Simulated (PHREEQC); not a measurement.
Predominance of Cd at 25 °C: total Cd 4e-06 mol/kgw, in an inert sodium salt; pH is set by adding NaOH or an inert acid, and the ionic strength runs from 0.010 to 0.54 mol/kgw over the map. No CO2 enters from the air. The second axis is log10 of total C(4) in mol/kgw; Cd is present as Cd, under 0.21 atm of O2. The run lets Cd(OH)2, Otavite precipitate or redissolve, and no other solid.  Each point names the form that holds most of the Cd.

The numbers come from PHREEQC with the ion-association model, wateq4f.dat.

Question: At log total C(4) = -4.33, how does the predominant form change with pH (grid from 4 to 13, step 0.56)?

Answer: Cd+2 at pH 4 to 8.5; Otavite (solid) at pH 9.06 to 10.19; Cd(OH)2 (solid) at pH 10.75 to 13.

Question: At log total C(4) = -4.67, how does the predominant form change with pH (grid from 4 to 13, step 0.56)?

Answer: Cd+2 at pH 4 to 8.5; Otavite (solid) at pH 9.06 to 10.19; Cd(OH)2 (solid) at pH 10.75 to 13.

Phases and species missing from the database can't appear, and slow reactions may keep a real system off this map.
